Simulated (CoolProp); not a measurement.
The fluid at 293.15 K and 0.289 MPa (stagnation) flows isentropically through a choked orifice. The same conditions are run with several fluids, on thermodynamics alone (safety and materials aside).

Values from CoolProp's reference Helmholtz-energy equation of state of each fluid (carbonyl sulfide: Lemmon 2006; oxygen: Schmidt 1985; CHF3 (R23): Penoncello 2003; propane: Lemmon 2009; CF3OCH3 (HFE-143m): Akasaka 2012).

Rank carbonyl sulfide, oxygen, CHF3 (R23), propane, CF3OCH3 (HFE-143m) by throat to inlet pressure ratio, highest first.

CF3OCH3 (HFE-143m) (0.590), propane (0.581), CHF3 (R23) (0.563), carbonyl sulfide (0.553), oxygen (0.528)

| fluid | mass flux (kg/(m² s)) | throat temperature (K) |
|---|---|---|
| carbonyl sulfide | 961 | 258.7 |
| oxygen | 718 | 244.4 |
| CHF3 (R23) | 1020 | 265.5 |
| propane | 795 | 273.9 |
| CF3OCH3 (HFE-143m) | 1200 | 277.5 |
